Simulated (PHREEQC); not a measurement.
PHREEQC input (Pitzer model, pitzer.dat):

```
SOLUTION 1
  temp 30
  units mol/kgw
  pH 7 charge
  Br 1.1
  Li 1.1
  Cl 2.4
  Sr 1.2
END
```

Output (species under 1e-10 mol/kgw left out):

```
Initial solution 1.

-----------------------------Solution composition------------------------------

	Elements           Molality       Moles

	Br                1.100e+00   1.100e+00
	Cl                2.400e+00   2.400e+00
	Li                1.100e+00   1.100e+00
	Sr                1.200e+00   1.200e+00

----------------------------Description of solution----------------------------

                                       pH  =   6.231      Charge balance
                                       pe  =   4.000
    Specific Conductance (µS/cm,  30°C)  = 150339
                        Density (g/cm³)  =   1.20529
                               Volume (L)  =   1.06676
                        Activity of water  =   0.873
                 Ionic strength (mol/kgw)  =   4.700e+00
                       Mass of water (kg)  =   1.000e+00
                 Total alkalinity (eq/kg)  =   6.098e-15
                       Temperature (°C)  =  30.00
                  Electrical balance (eq)  =   6.387e-11
 Percent error, 100*(Cat-|An|)/(Cat+|An|)  =   0.00
                               Iterations  =   7
                         Gamma iterations  =   4
                      Osmotic coefficient  =   1.29798
                         Density of water  =   0.99564
                                  Total H  = 1.110124e+02
                                  Total O  = 5.550622e+01

----------------------------Distribution of species----------------------------

                                                    MacInnes  MacInnes
                                MacInnes       Log       Log       Log    mole V
   Species          Molality    Activity  Molality  Activity     Gamma  cm³/mol

   OH-             2.261e-07   2.182e-08    -6.646    -7.661    -1.015      3.28
   H+              2.261e-07   5.874e-07    -6.646    -6.231     0.415      0.00
   H2O             5.551e+01   8.732e-01     1.744    -0.059     0.000     18.09
Br            1.100e+00
   Br-             1.100e+00   7.742e-01     0.041    -0.111    -0.153     26.31
Cl            2.400e+00
   Cl-             2.400e+00   1.425e+00     0.380     0.154    -0.226     20.01
Li            1.100e+00
   Li+             1.100e+00   2.376e+00     0.041     0.376     0.334      0.04
Sr            1.200e+00
   Sr+2            1.200e+00   1.049e+00     0.079     0.021    -0.059    -12.18

------------------------------Saturation indices-------------------------------

  Phase               SI** log IAP   log K(303 K,   1 atm)

  H2O(g)           -1.44     -0.06    1.38  H2O

**For a gas, SI = log10(fugacity). Fugacity = pressure * phi / 1 atm.
  For ideal gases, phi = 1.
```

No solid was allowed to form. Rows of some solids may be left out of the saturation table. The pe isn't typed and stays at its default of 4, so the indices of metals, sulfur and redox gases mean little.
